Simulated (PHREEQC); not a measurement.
PHREEQC input (ion-association model, phreeqc.dat):

```
SOLUTION 1
  temp 20
  units mol/kgw
  pH 7 charge
  S(6) 0.0038
  Cu(2) 0.0038
  N(5) 0.075
  Cl 0.00045
  Fe(3) 0.00015
END
```

Output (species under 1e-10 mol/kgw left out):

```
Initial solution 1.

-----------------------------Solution composition------------------------------

	Elements           Molality       Moles

	Cl                4.500e-04   4.500e-04
	Cu(2)             3.800e-03   3.800e-03
	Fe(3)             1.500e-04   1.500e-04
	N(5)              7.500e-02   7.500e-02
	S(6)              3.800e-03   3.800e-03

----------------------------Description of solution----------------------------

                                       pH  =   1.220      Charge balance
                                       pe  =   4.000
    Specific Conductance (µS/cm,  20°C)  = 23474
                        Density (g/cm³)  =   1.00133
                               Volume (L)  =   1.00403
                        Activity of water  =   0.997
                 Ionic strength (mol/kgw)  =   8.493e-02
                       Mass of water (kg)  =   1.000e+00
                 Total alkalinity (eq/kg)  =  -7.530e-02
                       Temperature (°C)  =  20.00
                  Electrical balance (eq)  =   5.204e-18
 Percent error, 100*(Cat-|An|)/(Cat+|An|)  =   0.00
                               Iterations  =  14
                                  Total H  = 1.110874e+02
                                  Total O  = 5.574642e+01

----------------------------Distribution of species----------------------------

                                               Log       Log       Log    mole V
   Species          Molality    Activity  Molality  Activity     Gamma  cm³/mol

   H+              7.237e-02   6.030e-02    -1.140    -1.220    -0.079      0.00
   H2O             5.551e+01   9.974e-01     1.744    -0.001     0.000     18.05
Cl            4.500e-04
   Cl-             4.483e-04   3.496e-04    -3.348    -3.456    -0.108     18.14
   CuCl+           1.456e-06   1.139e-06    -5.837    -5.943    -0.107      2.29
   FeCl+2          2.850e-07   1.137e-07    -6.545    -6.944    -0.399     (0)
   FeCl2+          2.625e-10   2.086e-10    -9.581    -9.681    -0.100     (0)
   CuCl2           1.985e-10   2.024e-10    -9.702    -9.694     0.008     24.79
Cu(2)         3.800e-03
   Cu+2            3.681e-03   1.553e-03    -2.434    -2.809    -0.375    -25.98
   CuSO4           1.177e-04   1.201e-04    -3.929    -3.921     0.008     12.42
   CuCl+           1.456e-06   1.139e-06    -5.837    -5.943    -0.107      2.29
   CuOH+           3.283e-10   2.568e-10    -9.484    -9.590    -0.107     (0)
   CuCl2           1.985e-10   2.024e-10    -9.702    -9.694     0.008     24.79
Fe(3)         1.500e-04
   Fe+3            6.541e-05   1.266e-05    -4.184    -4.898    -0.713     (0)
   FeSO4+          6.120e-05   4.864e-05    -4.213    -4.313    -0.100     (0)
   FeHSO4+2        2.007e-05   7.899e-06    -4.697    -5.102    -0.405     (0)
   FeOH+2          2.511e-06   1.002e-06    -5.600    -5.999    -0.399     (0)
   Fe(SO4)2-       5.166e-07   4.092e-07    -6.287    -6.388    -0.101     (0)
   FeCl+2          2.850e-07   1.137e-07    -6.545    -6.944    -0.399     (0)
   Fe(OH)2+        5.660e-09   4.525e-09    -8.247    -8.344    -0.097     (0)
   Fe2(OH)2+4      1.389e-09   3.333e-11    -8.857   -10.477    -1.620     (0)
   FeCl2+          2.625e-10   2.086e-10    -9.581    -9.681    -0.100     (0)
N(5)          7.500e-02
   NO3-            7.500e-02   5.761e-02    -1.125    -1.240    -0.115     29.22
S(6)          3.800e-03
   HSO4-           2.609e-03   2.067e-03    -2.584    -2.685    -0.101     40.14
   SO4-2           9.908e-04   3.922e-04    -3.004    -3.406    -0.402     14.73
   CuSO4           1.177e-04   1.201e-04    -3.929    -3.921     0.008     12.42
   FeSO4+          6.120e-05   4.864e-05    -4.213    -4.313    -0.100     (0)
   FeHSO4+2        2.007e-05   7.899e-06    -4.697    -5.102    -0.405     (0)
   Fe(SO4)2-       5.166e-07   4.092e-07    -6.287    -6.388    -0.101     (0)

------------------------------Saturation indices-------------------------------

  Phase               SI** log IAP   log K(293 K,   1 atm)

  Fe(OH)3(a)       -6.13     -1.24    4.89  Fe(OH)3
  Goethite         -0.42     -1.24   -0.82  FeOOH
  H2(g)           -10.48    -13.57   -3.09  H2
  H2O(g)           -1.63     -0.00    1.63  H2O
  Hematite          1.14     -2.48   -3.62  Fe2O3
  O2(g)           -64.03    -66.89   -2.85  O2

**For a gas, SI = log10(fugacity). Fugacity = pressure * phi / 1 atm.
  For ideal gases, phi = 1.
```

No solid was allowed to form. The solution is supersaturated, for example in Hematite (slow to form), so a real one may precipitate; this is no full list. Species that the database lacks are ignored. Rows of some solids may be left out of the saturation table. The pe isn't typed and stays at its default of 4, so the indices of metals, sulfur and redox gases mean little.
